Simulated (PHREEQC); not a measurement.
PHREEQC input (ion-association model, phreeqc.dat):

```
SOLUTION 1
  temp 25
  units mmol/kgw
  pH 7 charge
  B 16.6
  F 66.4
  Cu(2) 8.3
  S(6) 44
  Na 88
END
```

Output (species under 1e-10 mol/kgw left out):

```
Initial solution 1.

-----------------------------Solution composition------------------------------

	Elements           Molality       Moles

	B                 1.660e-02   1.660e-02
	Cu(2)             8.300e-03   8.300e-03
	F                 6.640e-02   6.640e-02
	Na                8.800e-02   8.800e-02
	S(6)              4.400e-02   4.400e-02

----------------------------Description of solution----------------------------

                                       pH  =   3.028      Charge balance
                                       pe  =   4.000
    Specific Conductance (µS/cm,  25°C)  = 8004
                        Density (g/cm³)  =   1.00473
                               Volume (L)  =   1.00358
                        Activity of water  =   0.997
                 Ionic strength (mol/kgw)  =   1.317e-01
                       Mass of water (kg)  =   1.000e+00
                 Total alkalinity (eq/kg)  =  -4.980e-02
                       Temperature (°C)  =  25.00
                  Electrical balance (eq)  =  -1.141e-11
 Percent error, 100*(Cat-|An|)/(Cat+|An|)  =  -0.00
                               Iterations  =   7
                                  Total H  = 1.110248e+02
                                  Total O  = 5.568840e+01

----------------------------Distribution of species----------------------------

                                               Log       Log       Log    mole V
   Species          Molality    Activity  Molality  Activity     Gamma  cm³/mol

   H+              1.152e-03   9.380e-04    -2.939    -3.028    -0.089      0.00
   H2O             5.551e+01   9.973e-01     1.744    -0.001     0.000     18.07
B             1.660e-02
   BF4-            1.349e-02   1.033e-02    -1.870    -1.986    -0.116     (0)
   BF3OH-          1.331e-03   1.020e-03    -2.876    -2.992    -0.116     (0)
   H3BO3           1.292e-03   1.332e-03    -2.889    -2.876     0.013     39.23
   BF2(OH)2-       4.879e-04   3.738e-04    -3.312    -3.427    -0.116     (0)
   BF(OH)3-        1.830e-06   1.402e-06    -5.738    -5.853    -0.116     (0)
   H2BO3-          1.066e-09   8.169e-10    -8.972    -9.088    -0.116     (0)
Cu(2)         8.300e-03
   Cu+2            4.436e-03   1.642e-03    -2.353    -2.785    -0.432    -25.88
   CuSO4           3.761e-03   3.876e-03    -2.425    -2.412     0.013     13.09
   CuF+            1.032e-04   7.903e-05    -3.987    -4.102    -0.116     (0)
   CuOH+           2.330e-08   1.746e-08    -7.633    -7.758    -0.125     (0)
   Cu2(OH)2+2      3.870e-10   1.334e-10    -9.412    -9.875    -0.463     (0)
F             6.640e-02
   BF4-            1.349e-02   1.033e-02    -1.870    -1.986    -0.116     (0)
   HF              3.610e-03   3.721e-03    -2.443    -2.429     0.013     12.50
   F-              3.573e-03   2.645e-03    -2.447    -2.578    -0.131     -1.00
   BF3OH-          1.331e-03   1.020e-03    -2.876    -2.992    -0.116     (0)
   BF2(OH)2-       4.879e-04   3.738e-04    -3.312    -3.427    -0.116     (0)
   CuF+            1.032e-04   7.903e-05    -3.987    -4.102    -0.116     (0)
   NaF             9.444e-05   9.735e-05    -4.025    -4.012     0.013      7.26
   HF2-            4.929e-05   3.777e-05    -4.307    -4.423    -0.116     22.37
   BF(OH)3-        1.830e-06   1.402e-06    -5.738    -5.853    -0.116     (0)
Na            8.800e-02
   Na+             8.310e-02   6.396e-02    -1.080    -1.194    -0.114     -1.03
   NaSO4-          4.804e-03   3.706e-03    -2.318    -2.431    -0.113     16.75
   NaF             9.444e-05   9.735e-05    -4.025    -4.012     0.013      7.26
S(6)          4.400e-02
   SO4-2           3.406e-02   1.156e-02    -1.468    -1.937    -0.469     15.76
   NaSO4-          4.804e-03   3.706e-03    -2.318    -2.431    -0.113     16.75
   CuSO4           3.761e-03   3.876e-03    -2.425    -2.412     0.013     13.09
   HSO4-           1.376e-03   1.054e-03    -2.861    -2.977    -0.116     40.58

------------------------------Saturation indices-------------------------------

  Phase               SI** log IAP   log K(298 K,   1 atm)

  H2(g)           -14.10    -17.21   -3.10  H2
  H2O(g)           -1.50     -0.00    1.50  H2O
  O2(g)           -55.08    -57.97   -2.89  O2

**For a gas, SI = log10(fugacity). Fugacity = pressure * phi / 1 atm.
  For ideal gases, phi = 1.
```

Precipitation was switched off in this run. Real BF4- forms and hydrolyses slowly; the run takes it at equilibrium. Rows of some solids may be left out of the saturation table. The pe isn't typed and stays at its default of 4, so the indices of metals, sulfur and redox gases mean little. The printed conductance leaves out ions that have no diffusion coefficient in the database.
